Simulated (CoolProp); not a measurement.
A single-stage vapour-compression cycle with the fluid: evaporating at 291.15 K (dew point), condensing at 331.15 K (bubble point), superheat 10 K, subcooling 5 K, compressor efficiency 0.7, no pressure losses. The same conditions are run with several fluids, on thermodynamics alone (safety and materials aside).

The numbers come from the reference Helmholtz-energy equation of state of each fluid (CH2F2 (R32): Tillner-Roth 1997; acetone: Lemmon 2006; isohexane: Lemmon 2006; neopentane: Lemmon 2006; R134a: Tillner-Roth 1994; R22: Kamei 1995) in CoolProp.

```
fluid        cooling COP  pressure ratio  discharge temperature (K)  refrigerating effect (kJ/kg)  volumetric capacity (kJ/m³)
-----------  -----------  --------------  -------------------------  ----------------------------  ---------------------------
CH2F2 (R32)         3.81            2.70                      382.3                           227                         8110
acetone             4.66            4.80                      376.3                           479                          255
isohexane           4.54            4.50                      339.2                           288                          211
neopentane          4.38            3.21                      337.4                           243                         1000
R134a               4.17            2.99                      352.7                           142                         3510
R22                 4.10            2.70                      368.6                           152                         5210
```
